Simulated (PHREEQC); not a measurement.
PHREEQC input (ion-association model, wateq4f.dat):

```
SOLUTION 1
  temp 90
  units mol/kgw
  pH 7 charge
  S(6) 0.00053
  Ag 0.00106
  N(5) 0.00291
  Zn 0.0014
END
```

Output (species under 1e-08 mol/kgw left out):

```
Initial solution 1.

-----------------------------Solution composition------------------------------

	Elements           Molality       Moles

	Ag                1.060e-03   1.060e-03
	N(5)              2.910e-03   2.910e-03
	S(6)              5.300e-04   5.300e-04
	Zn                1.400e-03   1.400e-03

----------------------------Description of solution----------------------------

                                       pH  =   4.054      Charge balance
                                       pe  =   4.000
                        Activity of water  =   1.000
                 Ionic strength (mol/kgw)  =   5.473e-03
                       Mass of water (kg)  =   1.000e+00
                 Total alkalinity (eq/kg)  =  -1.100e-04
                       Temperature (°C)  =  90.00
                  Electrical balance (eq)  =   9.053e-13
 Percent error, 100*(Cat-|An|)/(Cat+|An|)  =   0.00
                               Iterations  =   8
                                  Total H  = 1.110125e+02
                                  Total O  = 5.551707e+01

----------------------------Distribution of species----------------------------

                                               Log       Log       Log    mole V
   Species          Molality    Activity  Molality  Activity     Gamma  cm³/mol

   H+              9.587e-05   8.839e-05    -4.018    -4.054    -0.035      0.00
   H2O             5.551e+01   9.999e-01     1.744    -0.000     0.000     18.66
Ag            1.060e-03
   Ag+             1.049e-03   9.585e-04    -2.979    -3.018    -0.039     (0)
   AgSO4-          9.262e-06   8.460e-06    -5.033    -5.073    -0.039     (0)
   AgNO3           1.302e-06   1.303e-06    -5.885    -5.885     0.001     (0)
N(5)          2.910e-03
   NO3-            2.909e-03   2.651e-03    -2.536    -2.577    -0.040     (0)
   AgNO3           1.302e-06   1.303e-06    -5.885    -5.885     0.001     (0)
S(6)          5.300e-04
   SO4-2           4.114e-04   2.886e-04    -3.386    -3.540    -0.154     (0)
   ZnSO4           9.404e-05   9.416e-05    -4.027    -4.026     0.001     (0)
   HSO4-           1.485e-05   1.358e-05    -4.828    -4.867    -0.039     (0)
   AgSO4-          9.262e-06   8.460e-06    -5.033    -5.073    -0.039     (0)
   Zn(SO4)2-2      2.104e-07   1.465e-07    -6.677    -6.834    -0.157     (0)
Zn            1.400e-03
   Zn+2            1.305e-03   9.230e-04    -2.884    -3.035    -0.150     (0)
   ZnSO4           9.404e-05   9.416e-05    -4.027    -4.026     0.001     (0)
   ZnOH+           7.180e-07   6.558e-07    -6.144    -6.183    -0.039     (0)
   Zn(SO4)2-2      2.104e-07   1.465e-07    -6.677    -6.834    -0.157     (0)

------------------------------Saturation indices-------------------------------

  Phase               SI** log IAP   log K(363 K,   1 atm)

  Ag2O             -9.14      2.07   11.21  Ag2O
  AgMetal           3.18     -7.02  -10.20  Ag
  Bianchite        -4.79     -6.57   -1.79  ZnSO4:6H2O
  Goslarite        -5.05     -6.57   -1.53  ZnSO4:7H2O
  H2(g)           -16.11    -19.49   -3.38  H2
  H2O(g)           -0.13     -0.00    0.13  H2O
  O2(g)           -33.07    -36.18   -3.11  O2
  Zincite(c)       -3.20      5.07    8.27  ZnO
  Zincosite        -7.07     -6.57    0.49  ZnSO4
  Zn(NO3)2:6H2O   -12.35     -8.19    4.16  Zn(NO3)2:6H2O
  Zn(OH)2-a        -7.38      5.07   12.45  Zn(OH)2
  Zn(OH)2-b        -6.68      5.07   11.75  Zn(OH)2
  Zn(OH)2-c        -7.13      5.07   12.20  Zn(OH)2
  Zn(OH)2-e        -6.43      5.07   11.50  Zn(OH)2
  Zn(OH)2-g        -6.64      5.07   11.71  Zn(OH)2
  Zn2(OH)2SO4      -9.00     -1.50    7.50  Zn2(OH)2SO4
  Zn3O(SO4)2      -18.96     -8.08   10.89  ZnO:2ZnSO4
  Zn4(OH)6SO4     -19.76      8.64   28.40  Zn4(OH)6SO4
  ZnMetal         -31.97    -11.03   20.93  Zn
  ZnO(a)           -6.24      5.07   11.31  ZnO
  ZnSO4:H2O        -4.61     -6.57   -1.97  ZnSO4:H2O

**For a gas, SI = log10(fugacity). Fugacity = pressure * phi / 1 atm.
  For ideal gases, phi = 1.
```

Precipitation was switched off in this run. Complexes and solids missing from the database can't appear. At this temperature some constants are extrapolated from 25 °C, and those without enthalpy data are left unchanged. Rows of some solids may be left out of the saturation table. The pe isn't typed and stays at its default of 4, so the indices of metals, sulfur and redox gases mean little. Solids whose constants lack an enthalpy keep their 25 °C log K in the table.
